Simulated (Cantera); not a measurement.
Cantera run:

```python
import numpy as np
import cantera as ct

gas_names = [...]  # 123 gases of nasa_gas.yaml made of C, H, O, Si
cond_names = """
    C(gr) C6H6(L) C7H8(L) C8H18(L),n-octa H2O(s) H2O(L) Si(cr) Si(L) SiC(b) SiO2(Lqz) SiO2(hqz) SiO2(L)
""".split()


# ... load() reads the species with a 1 bar reference pressure and builds the phases ...
atoms = {
    'Si': {'Si': 1},
    'CO2': {'C': 1, 'O': 2},
    'H2': {'H': 2},
}
top_T = {'C(gr)': 4500, 'SiC(b)': 3050}  # K; cautious upper limits of use, not melting points


# ... equilibrate(T, P, feed) seeds the gas with the atoms and calls Mixture.equilibrate('TP', solver="vcs", rtol=1e-11, max_steps=5000) ...
results = []
feed = {'Si': 1, 'CO2': 0.071, 'H2': 220}  # mol
for P in [0.1, 0.6, 3.6, 22, 130, 770, 4600, 28000, 170000, 1000000]:
    for T in [900, 1000, 1100, 1200, 1300, 1400, 1500, 1600, 1700, 1800, 1900, 2000, 2100, 2200]:
        mix = equilibrate(T, P, feed)
        results.append((T, P, feed, dict(zip(mix.species_names, mix.species_moles))))

for T, P, feed, n in results:
    print(f"{T:7g} {P:10.4g}  " + (" + ".join(c for c in cond_names if n.get(c, 0) > 1e-12) or "gas only"))
```

Output:

```
    900        0.1  Si(cr) + SiC(b) + SiO2(hqz)
   1000        0.1  Si(cr) + SiC(b) + SiO2(hqz)
   1100        0.1  Si(cr) + SiC(b)
   1200        0.1  Si(cr) + SiC(b)
   1300        0.1  Si(cr) + SiC(b)
   1400        0.1  Si(cr) + SiC(b)
   1500        0.1  SiC(b)
   1600        0.1  gas only
   1700        0.1  gas only
   1800        0.1  gas only
   1900        0.1  gas only
   2000        0.1  gas only
   2100        0.1  gas only
   2200        0.1  gas only
    900        0.6  Si(cr) + SiC(b) + SiO2(hqz)
   1000        0.6  Si(cr) + SiC(b) + SiO2(hqz)
   1100        0.6  Si(cr) + SiC(b)
   1200        0.6  Si(cr) + SiC(b)
   1300        0.6  Si(cr) + SiC(b)
   1400        0.6  Si(cr) + SiC(b)
   1500        0.6  Si(cr) + SiC(b)
   1600        0.6  SiC(b)
   1700        0.6  gas only
   1800        0.6  gas only
   1900        0.6  gas only
   2000        0.6  gas only
   2100        0.6  gas only
   2200        0.6  gas only
    900        3.6  Si(cr) + SiC(b) + SiO2(hqz)
   1000        3.6  Si(cr) + SiC(b) + SiO2(hqz)
   1100        3.6  Si(cr) + SiC(b) + SiO2(hqz)
   1200        3.6  Si(cr) + SiC(b)
   1300        3.6  Si(cr) + SiC(b)
   1400        3.6  Si(cr) + SiC(b)
   1500        3.6  Si(cr) + SiC(b)
   1600        3.6  Si(cr) + SiC(b)
   1700        3.6  gas only
   1800        3.6  gas only
   1900        3.6  gas only
   2000        3.6  gas only
   2100        3.6  gas only
   2200        3.6  gas only
    900         22  Si(cr) + SiC(b) + SiO2(hqz)
   1000         22  Si(cr) + SiC(b) + SiO2(hqz)
   1100         22  Si(cr) + SiC(b) + SiO2(hqz)
   1200         22  Si(cr) + SiC(b)
   1300         22  Si(cr) + SiC(b)
   1400         22  Si(cr) + SiC(b)
   1500         22  Si(cr) + SiC(b)
   1600         22  Si(cr) + SiC(b)
   1700         22  Si(L) + SiC(b)
   1800         22  gas only
   1900         22  gas only
   2000         22  gas only
   2100         22  gas only
   2200         22  gas only
    900        130  Si(cr) + SiC(b) + SiO2(hqz)
   1000        130  Si(cr) + SiC(b) + SiO2(hqz)
   1100        130  Si(cr) + SiC(b) + SiO2(hqz)
   1200        130  Si(cr) + SiC(b) + SiO2(hqz)
   1300        130  Si(cr) + SiC(b)
   1400        130  Si(cr) + SiC(b)
   1500        130  Si(cr) + SiC(b)
   1600        130  Si(cr) + SiC(b)
   1700        130  Si(L) + SiC(b)
   1800        130  Si(L) + SiC(b)
   1900        130  gas only
   2000        130  gas only
   2100        130  gas only
   2200        130  gas only
    900        770  Si(cr) + SiC(b) + SiO2(hqz)
   1000        770  Si(cr) + SiC(b) + SiO2(hqz)
   1100        770  Si(cr) + SiC(b) + SiO2(hqz)
   1200        770  Si(cr) + SiC(b) + SiO2(hqz)
   1300        770  Si(cr) + SiC(b)
   1400        770  Si(cr) + SiC(b)
   1500        770  Si(cr) + SiC(b)
   1600        770  Si(cr) + SiC(b)
   1700        770  Si(L) + SiC(b)
   1800        770  Si(L) + SiC(b)
   1900        770  Si(L) + SiC(b)
   2000        770  gas only
   2100        770  gas only
   2200        770  gas only
    900       4600  Si(cr) + SiC(b) + SiO2(hqz)
   1000       4600  Si(cr) + SiC(b) + SiO2(hqz)
   1100       4600  Si(cr) + SiC(b) + SiO2(hqz)
   1200       4600  Si(cr) + SiC(b) + SiO2(hqz)
   1300       4600  Si(cr) + SiC(b) + SiO2(hqz)
   1400       4600  Si(cr) + SiC(b)
   1500       4600  Si(cr) + SiC(b)
   1600       4600  Si(cr) + SiC(b)
   1700       4600  Si(L) + SiC(b)
   1800       4600  Si(L) + SiC(b)
   1900       4600  Si(L) + SiC(b)
   2000       4600  Si(L) + SiC(b)
   2100       4600  Si(L)
   2200       4600  gas only
    900    2.8e+04  Si(cr) + SiC(b) + SiO2(hqz)
   1000    2.8e+04  Si(cr) + SiC(b) + SiO2(hqz)
   1100    2.8e+04  Si(cr) + SiC(b) + SiO2(hqz)
   1200    2.8e+04  Si(cr) + SiC(b) + SiO2(hqz)
   1300    2.8e+04  Si(cr) + SiC(b) + SiO2(hqz)
   1400    2.8e+04  Si(cr) + SiC(b) + SiO2(hqz)
   1500    2.8e+04  Si(cr) + SiC(b)
   1600    2.8e+04  Si(cr) + SiC(b)
   1700    2.8e+04  Si(L) + SiC(b)
   1800    2.8e+04  Si(L) + SiC(b)
   1900    2.8e+04  Si(L) + SiC(b)
   2000    2.8e+04  Si(L) + SiC(b)
   2100    2.8e+04  Si(L) + SiC(b)
   2200    2.8e+04  Si(L)
    900    1.7e+05  Si(cr) + SiC(b) + SiO2(hqz)
   1000    1.7e+05  Si(cr) + SiC(b) + SiO2(hqz)
   1100    1.7e+05  Si(cr) + SiC(b) + SiO2(hqz)
   1200    1.7e+05  Si(cr) + SiC(b) + SiO2(hqz)
   1300    1.7e+05  Si(cr) + SiC(b) + SiO2(hqz)
   1400    1.7e+05  Si(cr) + SiC(b) + SiO2(hqz)
   1500    1.7e+05  Si(cr) + SiC(b) + SiO2(hqz)
   1600    1.7e+05  Si(cr) + SiC(b)
   1700    1.7e+05  Si(L) + SiC(b)
   1800    1.7e+05  Si(L) + SiC(b)
   1900    1.7e+05  Si(L) + SiC(b)
   2000    1.7e+05  Si(L) + SiC(b)
   2100    1.7e+05  Si(L) + SiC(b)
   2200    1.7e+05  Si(L)
    900      1e+06  Si(cr) + SiO2(hqz)
   1000      1e+06  Si(cr) + SiO2(hqz)
   1100      1e+06  Si(cr) + SiC(b) + SiO2(hqz)
   1200      1e+06  Si(cr) + SiC(b) + SiO2(hqz)
   1300      1e+06  Si(cr) + SiC(b) + SiO2(hqz)
   1400      1e+06  Si(cr) + SiC(b) + SiO2(hqz)
   1500      1e+06  Si(cr) + SiC(b) + SiO2(hqz)
   1600      1e+06  Si(cr) + SiC(b) + SiO2(hqz)
   1700      1e+06  Si(L) + SiC(b)
   1800      1e+06  Si(L) + SiC(b)
   1900      1e+06  Si(L) + SiC(b)
   2000      1e+06  Si(L)
   2100      1e+06  Si(L)
   2200      1e+06  Si(L)
```

These are equilibrium values from Cantera (NASA tables, ideal gas, pure condensed phases), not measurements of a reactor. Mutual solubility and eutectic melting of coexisting phases are not modelled. The tables hold silica as quartz up to 1696 K and as liquid above; real silica turns to tridymite and cristobalite and melts near 1996 K.
